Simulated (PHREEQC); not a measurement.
Part of a PHREEQC output (Pitzer model, pitzer.dat) (species under 1e-09 mol/kgw left out):

```
Initial solution 1.

-----------------------------Solution composition------------------------------

	Elements           Molality       Moles

	Mg                4.700e-02   4.700e-02
	S(6)              1.647e+00   1.647e+00

----------------------------Description of solution----------------------------

                                       pH  =  -0.456      Charge balance
                                       pe  =   4.000
    Specific Conductance (µS/cm,  20°C)  = 346440
                        Density (g/cm³)  =   1.09682
                               Volume (L)  =   1.05996
                        Activity of water  =   0.932
                 Ionic strength (mol/kgw)  =   2.592e+00
                       Mass of water (kg)  =   1.000e+00
                 Total alkalinity (eq/kg)  =  -3.200e+00
                       Temperature (°C)  =  20.00
                  Electrical balance (eq)  =   3.584e-10
 Percent error, 100*(Cat-|An|)/(Cat+|An|)  =   0.00
                               Iterations  =  25
                         Gamma iterations  =   6
                      Osmotic coefficient  =   1.05499
                         Density of water  =   0.99820
                                  Total H  = 1.142124e+02
                                  Total O  = 6.209422e+01

----------------------------Distribution of species----------------------------

                                                    MacInnes  MacInnes
                                MacInnes       Log       Log       Log    mole V
   Species          Molality    Activity  Molality  Activity     Gamma  cm³/mol

   H+              2.002e+00   2.860e+00     0.301     0.456     0.155      0.00
   H2O             5.551e+01   9.322e-01     1.744    -0.031     0.000     18.05
Mg            4.700e-02
   Mg+2            4.700e-02   4.043e-02    -1.328    -1.393    -0.065    -19.21
S(6)          1.647e+00
   HSO4-           1.198e+00   8.627e-01     0.079    -0.064    -0.143     41.15
   SO4-2           4.489e-01   3.635e-03    -0.348    -2.440    -2.092     21.75

------------------------------Saturation indices-------------------------------

  Phase               SI** log IAP   log K(293 K,   1 atm)

  Brucite         -19.76    -30.70  -10.94  Mg(OH)2
  Epsomite         -2.16     -4.05   -1.89  MgSO4:7H2O
  H2O(g)           -1.66     -0.03    1.63  H2O
  Hexahydrite      -2.46     -4.02   -1.55  MgSO4:6H2O
  Kieserite        -3.68     -3.86   -0.18  MgSO4:H2O
  Leonhardite      -3.07     -3.95   -0.89  MgSO4:4H2O
  Pentahydrite     -2.70     -3.99   -1.28  MgSO4:5H2O

**For a gas, SI = log10(fugacity). Fugacity = pressure * phi / 1 atm.
  For ideal gases, phi = 1.
```

**Question.** What share of the S does its main species hold, and what mean charge does dissolved S carry?

**Answer.** HSO4- holds 73 % of the S; over all its species the charge per S is -1.27.

This is a speciation only: nothing precipitates in the calculation. Complexes and solids missing from the database can't appear. In brines, pH and single-ion activities rest on the MacInnes convention. Rows of some solids may be left out of the saturation table. The pe isn't typed and stays at its default of 4, so the indices of metals, sulfur and redox gases mean little.
